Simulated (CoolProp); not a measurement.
The fluid at 300 K and 1.07 MPa (liquid) is heated at constant pressure to 489.1 K. The same conditions are run with several fluids, on thermodynamics alone (safety and materials aside).

The numbers come from the reference Helmholtz-energy equation of state of each fluid (octamethylcyclotetrasiloxane (D4): Thol 2015; dodecamethylcyclohexasiloxane (D6): Colonna 2008; diethyl ether: Thol 2014; n-octane: Beckmüller 2019) in CoolProp.

```
fluid                               heat (kJ/kg)  final phase  final density (kg/m³)
----------------------------------  ------------  -----------  ---------------------
octamethylcyclotetrasiloxane (D4)              ?       liquid                      ?
dodecamethylcyclohexasiloxane (D6)             ?       liquid                      ?
diethyl ether                                  ?          gas                      ?
n-octane                                     499       liquid                      ?
```

**Question.** Fill in the missing entries.

**Answer.** 
- octamethylcyclotetrasiloxane (D4), heat (kJ/kg): 353
- octamethylcyclotetrasiloxane (D4), final density (kg/m³): 712
- dodecamethylcyclohexasiloxane (D6), heat (kJ/kg): 333
- dodecamethylcyclohexasiloxane (D6), final density (kg/m³): 753
- diethyl ether, heat (kJ/kg): 717
- diethyl ether, final density (kg/m³): 21.4
- n-octane, final density (kg/m³): 512
